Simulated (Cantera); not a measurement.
An adiabatic, constant-pressure homogeneous reactor starts with 5.94 % C2H4, 19.8 % O2, 74.3 % N2, equivalence ratio 0.90, at 975 K and 310000 Pa.

Cantera simulation using GRI-Mech 3.0 (53 species, 325 reactions); the numbers are that mechanism's predictions, not measurements. GRI-Mech 3.0 was tuned for natural gas; its chemistry of ethylene as a main component is partial and can be far from experiment. Below about 1000 K GRI-Mech 3.0 lacks low-temperature oxidation paths.

Question: Predict: time of steepest temperature rise; temperature at 3.00 s; equilibrium temperature; x(O2) at 3.00 s; x(O) at 3.00 s; x(H2O) at 3.00 s; x(NO) at 3.00 s; x(HO2) at 3.00 s; x(H) at 3.00 s.

Answer: 
- time of steepest temperature rise = 0.308 s
- temperature at 3.00 s = 2645 K
- equilibrium temperature = 2645 K
- x(O2) at 3.00 s = 0.0255 (gas-phase equilibrium 0.0255)
- x(O) at 3.00 s = 0.00260 (gas-phase equilibrium 0.00260)
- x(H2O) at 3.00 s = 0.106 (gas-phase equilibrium 0.106)
- x(NO) at 3.00 s = 0.00980 (gas-phase equilibrium 0.00980)
- x(HO2) at 3.00 s = 5.74e-6 (gas-phase equilibrium 5.74e-6)
- x(H) at 3.00 s = 0.00174 (gas-phase equilibrium 0.00174)
